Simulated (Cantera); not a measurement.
Input (Python, Cantera) and output of one run.

```python
import numpy as np
import cantera as ct

gas_names = """
    C CCL CCL2 CCL3 CCL4 CH CHCL CHCL3 CH2 CH2CL2 CH3 CH3CL CH4 C2 C2CL2 C2CL4 C2CL6 C2H C2HCL
    C2H2,acetylene C2H2,vinylidene C2H3,vinyl C2H4 C2H5 C2H6 C3 C3H3,propargyl C3H4,allene C3H4,propyne
    C3H4,cyclo- C3H5,allyl C3H6,propylene C3H6,cyclo- C3H7,n-propyl C3H7,i-propyl C3H8 C4 C4H2
    C4H4,1,3-cyclo- C4H6,butadiene C4H6,2-butyne C4H6,cyclo- C4H8,1-butene C4H8,cis2-buten
    C4H8,tr2-butene C4H8,isobutene C4H8,cyclo- C4H9,n-butyl C4H9,i-butyl C4H9,s-butyl C4H9,t-butyl
    C4H10,isobutane C4H10,n-butane C5 C5H6,1,3cyclo- C5H8,cyclo- C5H10,1-pentene C5H10,cyclo-
    C5H11,pentyl C5H11,t-pentyl C5H12,n-pentane C5H12,i-pentane CH3C(CH3)2CH3 C6H2 C6H5,phenyl C6H6
    C6H10,cyclo- C6H12,1-hexene C6H12,cyclo- C6H13,n-hexyl C7H7,benzyl C7H8 C7H14,1-heptene
    C7H15,n-heptyl C7H16,n-heptane C8H8,styrene C8H10,ethylbenz C8H16,1-octene C8H17,n-octyl
    C8H18,isooctane C8H18,n-octane C9H19,n-nonyl C10H8,naphthale C10H21,n-decyl C12H9,o-bipheny
    C12H10,bipheny CL CL2 H HCL H2 Si SiC SiC2 SiC4H12 SiCL SiCL2 SiCL3 SiCL4 SiH SiHCL3 SiH2 SiH2CL2
    SiH3 SiH3CL SiH4 Si2 Si2C Si3
""".split()
cond_names = """
    C(gr) C6H6(L) C7H8(L) C8H18(L),n-octa Si(cr) Si(L) SiC(b)
""".split()


def load(file, names, dense=False):
    # The tables refer to 1 bar. Condensed volumes are neglected.
    table = {s.name: s for s in ct.Species.list_from_file(file)}
    out = []
    for n in names:
        d = dict(table[n].input_data)
        d["thermo"] = dict(d["thermo"], **{"reference-pressure": 1e5})
        if dense:
            d["equation-of-state"] = {"model": "constant-volume", "density": "1e6 g/cm^3"}
        out.append(ct.Species.from_dict(d))
    return out


gas = ct.Solution(thermo="ideal-gas", species=load("nasa_gas.yaml", gas_names))
cond = {s.name: ct.Solution(thermo="fixed-stoichiometry", species=[s], name=s.name)
        for s in load("nasa_condensed.yaml", cond_names, dense=True)}
atoms = {
    '(CH3)2SiCl2': {'C': 2, 'H': 6, 'Si': 1, 'CL': 2},
    'C2H2': {'C': 2, 'H': 2},
    'H2': {'H': 2},
}
top_T = {'C(gr)': 4500, 'SiC(b)': 3050}  # K; cautious upper limits of use, not melting points


def equilibrate(T, P, feed):
    n = {}
    for name, mol in feed.items():
        for a, k in atoms[name].items():
            n[a] = n.get(a, 0.0) + k * mol
    gas.TPX = T, P, n
    mass = sum(n.values()) * gas.mean_molecular_weight
    gas.equilibrate("TP")
    valid = [c for c in cond.values() if c.min_temp <= T <= top_T.get(c.name, c.max_temp)]
    mix = ct.Mixture([(gas, mass / gas.mean_molecular_weight)] + [(c, 0.0) for c in valid])
    mix.T, mix.P = T, P
    mix.equilibrate("TP", solver="vcs", rtol=1e-11, max_steps=5000)
    return mix


results = []
feed = {'(CH3)2SiCl2': 1, 'C2H2': 0.092, 'H2': 29}  # mol
for P in [100, 270, 720, 1900, 5200, 14000, 37000, 100000]:
    for T in [1423, 1523, 1623, 1723, 1823, 1923, 2023, 2123, 2223, 2323, 2423, 2523]:
        mix = equilibrate(T, P, feed)
        results.append((T, P, feed, dict(zip(mix.species_names, mix.species_moles))))

for T, P, feed, n in results:
    print(f"{T:7g} {P:10.4g}  " + (" + ".join(c for c in cond_names if n.get(c, 0) > 1e-12) or "gas only"))
```

Result:

```
   1423        100  C(gr) + SiC(b)
   1523        100  C(gr) + SiC(b)
   1623        100  C(gr) + SiC(b)
   1723        100  C(gr) + SiC(b)
   1823        100  C(gr) + SiC(b)
   1923        100  C(gr) + SiC(b)
   2023        100  C(gr) + SiC(b)
   2123        100  C(gr) + SiC(b)
   2223        100  C(gr)
   2323        100  C(gr)
   2423        100  C(gr)
   2523        100  C(gr)
   1423        270  C(gr) + SiC(b)
   1523        270  C(gr) + SiC(b)
   1623        270  C(gr) + SiC(b)
   1723        270  C(gr) + SiC(b)
   1823        270  C(gr) + SiC(b)
   1923        270  C(gr) + SiC(b)
   2023        270  C(gr) + SiC(b)
   2123        270  C(gr) + SiC(b)
   2223        270  C(gr) + SiC(b)
   2323        270  C(gr)
   2423        270  C(gr)
   2523        270  C(gr)
   1423        720  C(gr) + SiC(b)
   1523        720  C(gr) + SiC(b)
   1623        720  C(gr) + SiC(b)
   1723        720  C(gr) + SiC(b)
   1823        720  C(gr) + SiC(b)
   1923        720  C(gr) + SiC(b)
   2023        720  C(gr) + SiC(b)
   2123        720  C(gr) + SiC(b)
   2223        720  C(gr) + SiC(b)
   2323        720  C(gr)
   2423        720  C(gr)
   2523        720  C(gr)
   1423       1900  C(gr) + SiC(b)
   1523       1900  C(gr) + SiC(b)
   1623       1900  C(gr) + SiC(b)
   1723       1900  C(gr) + SiC(b)
   1823       1900  C(gr) + SiC(b)
   1923       1900  C(gr) + SiC(b)
   2023       1900  C(gr) + SiC(b)
   2123       1900  C(gr) + SiC(b)
   2223       1900  C(gr) + SiC(b)
   2323       1900  C(gr) + SiC(b)
   2423       1900  C(gr)
   2523       1900  C(gr)
   1423       5200  C(gr) + SiC(b)
   1523       5200  C(gr) + SiC(b)
   1623       5200  C(gr) + SiC(b)
   1723       5200  C(gr) + SiC(b)
   1823       5200  C(gr) + SiC(b)
   1923       5200  C(gr) + SiC(b)
   2023       5200  C(gr) + SiC(b)
   2123       5200  C(gr) + SiC(b)
   2223       5200  C(gr) + SiC(b)
   2323       5200  C(gr) + SiC(b)
   2423       5200  C(gr) + SiC(b)
   2523       5200  C(gr)
   1423    1.4e+04  C(gr) + SiC(b)
   1523    1.4e+04  C(gr) + SiC(b)
   1623    1.4e+04  C(gr) + SiC(b)
   1723    1.4e+04  C(gr) + SiC(b)
   1823    1.4e+04  C(gr) + SiC(b)
   1923    1.4e+04  C(gr) + SiC(b)
   2023    1.4e+04  C(gr) + SiC(b)
   2123    1.4e+04  C(gr) + SiC(b)
   2223    1.4e+04  C(gr) + SiC(b)
   2323    1.4e+04  C(gr) + SiC(b)
   2423    1.4e+04  C(gr) + SiC(b)
   2523    1.4e+04  C(gr) + SiC(b)
   1423    3.7e+04  C(gr) + SiC(b)
   1523    3.7e+04  C(gr) + SiC(b)
   1623    3.7e+04  C(gr) + SiC(b)
   1723    3.7e+04  C(gr) + SiC(b)
   1823    3.7e+04  C(gr) + SiC(b)
   1923    3.7e+04  C(gr) + SiC(b)
   2023    3.7e+04  C(gr) + SiC(b)
   2123    3.7e+04  C(gr) + SiC(b)
   2223    3.7e+04  C(gr) + SiC(b)
   2323    3.7e+04  C(gr) + SiC(b)
   2423    3.7e+04  C(gr) + SiC(b)
   2523    3.7e+04  C(gr) + SiC(b)
   1423      1e+05  C(gr) + SiC(b)
   1523      1e+05  C(gr) + SiC(b)
   1623      1e+05  C(gr) + SiC(b)
   1723      1e+05  C(gr) + SiC(b)
   1823      1e+05  C(gr) + SiC(b)
   1923      1e+05  C(gr) + SiC(b)
   2023      1e+05  C(gr) + SiC(b)
   2123      1e+05  C(gr) + SiC(b)
   2223      1e+05  C(gr) + SiC(b)
   2323      1e+05  C(gr) + SiC(b)
   2423      1e+05  C(gr) + SiC(b)
   2523      1e+05  C(gr) + SiC(b)
```

Cantera equilibrium calculation (NASA polynomials, part measured and part estimated; ideal gas, pure solids and liquids). The feed counts by its element totals alone. The tables' values for SiCl3 are old estimates.
